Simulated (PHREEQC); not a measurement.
PHREEQC input (ion-association model, wateq4f.dat):

```
SOLUTION 1
  temp 75
  units mol/kgw
  pH 7 charge
  F 0.04363
  N(-3) 0.00063
  Si 0.0002
  C(4) 1 CO2(g) -3.4
END
```

Output:

```
Initial solution 1.

-----------------------------Solution composition------------------------------

	Elements           Molality       Moles

	C(4)              5.322e-06   5.322e-06  Equilibrium with CO2(g)
	F                 4.363e-02   4.363e-02
	N(-3)             6.300e-04   6.300e-04
	Si                2.000e-04   2.000e-04

----------------------------Description of solution----------------------------

                                       pH  =   2.495      Charge balance
                                       pe  =   4.000
                        Activity of water  =   0.999
                 Ionic strength (mol/kgw)  =   4.264e-03
                       Mass of water (kg)  =   1.000e+00
                 Total alkalinity (eq/kg)  =  -4.300e-02
                       Total CO2 (mol/kg)  =   5.322e-06
                       Temperature (°C)  =  75.00
                  Electrical balance (eq)  =   2.223e-18
 Percent error, 100*(Cat-|An|)/(Cat+|An|)  =   0.00
                               Iterations  =  23
                                  Total H  = 1.110572e+02
                                  Total O  = 5.550623e+01

----------------------------Distribution of species----------------------------

                                               Log       Log       Log    mole V
   Species          Molality    Activity  Molality  Activity     Gamma  cm³/mol

   H+              3.434e-03   3.200e-03    -2.464    -2.495    -0.031      0.00
   OH-             6.594e-11   6.094e-11   -10.181   -10.215    -0.034     (0)
   H2O             5.551e+01   9.992e-01     1.744    -0.000     0.000     18.48
C(4)          5.322e-06
   CO2             5.322e-06   5.327e-06    -5.274    -5.274     0.000     (0)
   HCO3-           8.551e-10   7.926e-10    -9.068    -9.101    -0.033     (0)
   CO3-2           2.515e-17   1.857e-17   -16.600   -16.731    -0.132     (0)
F             4.363e-02
   HF              3.724e-02   3.727e-02    -1.429    -1.429     0.000     (0)
   F-              3.154e-03   2.915e-03    -2.501    -2.535    -0.034     (0)
   HF2-            5.101e-04   4.715e-04    -3.292    -3.327    -0.034     (0)
   H2F2            5.095e-04   5.100e-04    -3.293    -3.292     0.000     (0)
   SiF6-2          1.999e-04   1.472e-04    -3.699    -3.832    -0.133     (0)
H(0)          9.454e-17
   H2              4.727e-17   4.732e-17   -16.325   -16.325     0.000     (0)
N(-3)         6.300e-04
   NH4+            6.300e-04   5.827e-04    -3.201    -3.235    -0.034     (0)
   NH3             2.093e-09   2.093e-09    -8.679    -8.679     0.000     (0)
O(0)          0.000e+00
   O2              0.000e+00   0.000e+00   -45.912   -45.912     0.000     (0)
Si            2.000e-04
   SiF6-2          1.999e-04   1.472e-04    -3.699    -3.832    -0.133     (0)
   H4SiO4          7.751e-08   7.759e-08    -7.111    -7.110     0.000     (0)
   H3SiO4-         1.402e-14   1.297e-14   -13.853   -13.887    -0.034     (0)
   H2SiO4-2        4.221e-24   3.116e-24   -23.375   -23.506    -0.132     (0)

------------------------------Saturation indices-------------------------------

  Phase               SI** log IAP   log K(348 K,   1 atm)

  Chalcedony       -4.06     -7.11   -3.05  SiO2
  CO2(g)           -3.40     -5.27   -1.87  CO2
  Cristobalite     -4.10     -7.11   -3.01  SiO2
  H2(g)           -12.99    -16.32   -3.34  H2
  H2O(g)           -0.40     -0.00    0.40  H2O
  NH3(g)           -9.59     -8.68    0.91  NH3
  O2(g)           -42.81    -45.91   -3.10  O2
  Quartz           -3.76     -7.11   -3.35  SiO2
  Silicagel        -4.56     -7.11   -2.55  SiO2
  SiO2(a)          -4.75     -7.11   -2.36  SiO2

**For a gas, SI = log10(fugacity). Fugacity = pressure * phi / 1 atm.
  For ideal gases, phi = 1.
```

This is a speciation only: nothing precipitates in the calculation. Constants without temperature data keep their 25 °C values here. SiF6-2 is the database's only silicon fluoride. Rows of some solids may be left out of the saturation table. The pe isn't typed and stays at its default of 4, so the indices of metals, sulfur and redox gases mean little. Solids whose constants lack an enthalpy keep their 25 °C log K in the table.
